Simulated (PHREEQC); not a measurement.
PHREEQC input (ion-association model, phreeqc.dat):

```
SOLUTION 1
  temp 20
  units mol/kgw
  pH 7 charge
  C(4) 0.15
  N(-3) 0.15
END
```

Output (species under 1e-08 mol/kgw left out):

```
Initial solution 1.

-----------------------------Solution composition------------------------------

	Elements           Molality       Moles

	C(4)              1.500e-01   1.500e-01
	N(-3)             1.500e-01   1.500e-01

----------------------------Description of solution----------------------------

                                       pH  =   7.842      Charge balance
                                       pe  =   4.000
    Specific Conductance (µS/cm,  20°C)  = 12600
                        Density (g/cm³)  =   1.00349
                               Volume (L)  =   1.00827
                        Activity of water  =   0.995
                 Ionic strength (mol/kgw)  =   1.481e-01
                       Mass of water (kg)  =   1.000e+00
                 Total alkalinity (eq/kg)  =   1.500e-01
                       Total CO2 (mol/kg)  =   1.500e-01
                       Temperature (°C)  =  20.00
                  Electrical balance (eq)  =   1.278e-15
 Percent error, 100*(Cat-|An|)/(Cat+|An|)  =   0.00
                               Iterations  =   5
                                  Total H  = 1.117549e+02
                                  Total O  = 5.595247e+01

----------------------------Distribution of species----------------------------

                                               Log       Log       Log    mole V
   Species          Molality    Activity  Molality  Activity     Gamma  cm³/mol

   OH-             6.463e-07   4.736e-07    -6.190    -6.325    -0.135     -3.85
   H+              1.774e-08   1.438e-08    -7.751    -7.842    -0.091      0.00
   H2O             5.551e+01   9.949e-01     1.744    -0.002     0.000     18.05
C(4)          1.500e-01
   HCO3-           1.453e-01   1.113e-01    -0.838    -0.954    -0.116     24.96
   CO2             3.746e-03   3.876e-03    -2.426    -2.412     0.015     34.19
   CO3-2           9.469e-04   3.259e-04    -3.024    -3.487    -0.463     -4.35
   (CO2)2          2.249e-07   2.327e-07    -6.648    -6.633     0.015     68.37
N(-3)         1.500e-01
   NH4+            1.472e-01   1.047e-01    -0.832    -0.980    -0.148     18.04
   NH3             2.799e-03   2.896e-03    -2.553    -2.538     0.015     24.19

------------------------------Saturation indices-------------------------------

  Phase               SI** log IAP   log K(293 K,   1 atm)

  CO2(g)           -1.00     -2.41   -1.41  CO2
  H2(g)           -23.72    -26.81   -3.09  H2
  H2O(g)           -1.64     -0.00    1.63  H2O
  NH3(g)           -4.44     -2.54    1.90  NH3
  O2(g)           -37.55    -40.40   -2.85  O2

**For a gas, SI = log10(fugacity). Fugacity = pressure * phi / 1 atm.
  For ideal gases, phi = 1.
```

No solid was allowed to form. Carbamate, which ammonia and carbonate form, is missing from the database. Rows of some solids may be left out of the saturation table. The pe isn't typed and stays at its default of 4, so the indices of metals, sulfur and redox gases mean little.
